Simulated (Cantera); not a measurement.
Cantera with NASA thermochemical tables; ideal gases at 1 bar, condensed phases pure. Values are per mole of reaction as written; species without (g) are pure solids or liquids, kept so even where they would boil at 1 bar.

Between 300 and 475 K, where is each reaction favourable under standard conditions?
- 3 N₂(g) + 2 AlCl₃ + 12 H₂(g) → 2 Al(g) + 6 NH₄Cl


- 3 N₂(g) + 2 AlCl₃ + 12 H₂(g) → 2 Al(g) + 6 NH₄Cl: ΔG° is 622 kJ at 300 K and 879 kJ at 475 K; it stays positive (K < 1). ΔH° is 135 kJ and ΔS° -1566 J/K at 475 K.
